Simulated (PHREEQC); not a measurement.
PHREEQC input (ion-association model, phreeqc.dat):

```
SOLUTION 1
  temp 25
  units mmol/kgw
  pH 7 charge
  N(5) 52.19
  Cu(2) 26
  Cl 10
  Na 10
END
```

Output (species under 1e-10 mol/kgw left out):

```
Initial solution 1.

-----------------------------Solution composition------------------------------

	Elements           Molality       Moles

	Cl                1.000e-02   1.000e-02
	Cu(2)             2.600e-02   2.600e-02
	N(5)              5.219e-02   5.219e-02
	Na                1.000e-02   1.000e-02

----------------------------Description of solution----------------------------

                                       pH  =   3.797      Charge balance
                                       pe  =   4.000
    Specific Conductance (µS/cm,  25°C)  = 6236
                        Density (g/cm³)  =   1.00145
                               Volume (L)  =   1.00402
                        Activity of water  =   0.998
                 Ionic strength (mol/kgw)  =   8.763e-02
                       Mass of water (kg)  =   1.000e+00
                 Total alkalinity (eq/kg)  =  -1.900e-04
                       Temperature (°C)  =  25.00
                  Electrical balance (eq)  =   4.462e-10
 Percent error, 100*(Cat-|An|)/(Cat+|An|)  =   0.00
                               Iterations  =   8
                                  Total H  = 1.110126e+02
                                  Total O  = 5.566279e+01

----------------------------Distribution of species----------------------------

                                               Log       Log       Log    mole V
   Species          Molality    Activity  Molality  Activity     Gamma  cm³/mol

   H+              1.919e-04   1.594e-04    -3.717    -3.797    -0.081      0.00
   H2O             5.551e+01   9.983e-01     1.744    -0.001     0.000     18.07
Cl            1.000e-02
   Cl-             9.720e-03   7.543e-03    -2.012    -2.122    -0.110     18.32
   CuCl+           2.787e-04   2.170e-04    -3.555    -3.664    -0.109      0.92
   CuCl2           8.614e-07   8.789e-07    -6.065    -6.056     0.009     31.02
Cu(2)         2.600e-02
   Cu+2            2.572e-02   1.069e-02    -1.590    -1.971    -0.381    -25.99
   CuCl+           2.787e-04   2.170e-04    -3.555    -3.664    -0.109      0.92
   CuCl2           8.614e-07   8.789e-07    -6.065    -6.056     0.009     31.02
   CuOH+           8.596e-07   6.693e-07    -6.066    -6.174    -0.109     (0)
   Cu2(OH)2+2      5.065e-07   1.960e-07    -6.295    -6.708    -0.412     (0)
   Cu(OH)2         8.582e-09   8.756e-09    -8.066    -8.058     0.009     (0)
N(5)          5.219e-02
   NO3-            5.219e-02   3.988e-02    -1.282    -1.399    -0.117     29.75
Na            1.000e-02
   Na+             1.000e-02   7.927e-03    -2.000    -2.101    -0.101     -1.12

------------------------------Saturation indices-------------------------------

  Phase               SI** log IAP   log K(298 K,   1 atm)

  H2(g)           -15.64    -18.74   -3.10  H2
  H2O(g)           -1.50     -0.00    1.50  H2O
  Halite           -5.79     -4.22    1.57  NaCl
  O2(g)           -52.00    -54.89   -2.89  O2

**For a gas, SI = log10(fugacity). Fugacity = pressure * phi / 1 atm.
  For ideal gases, phi = 1.
```

This is a speciation only: nothing precipitates in the calculation. Rows of some solids may be left out of the saturation table. The pe isn't typed and stays at its default of 4, so the indices of metals, sulfur and redox gases mean little.
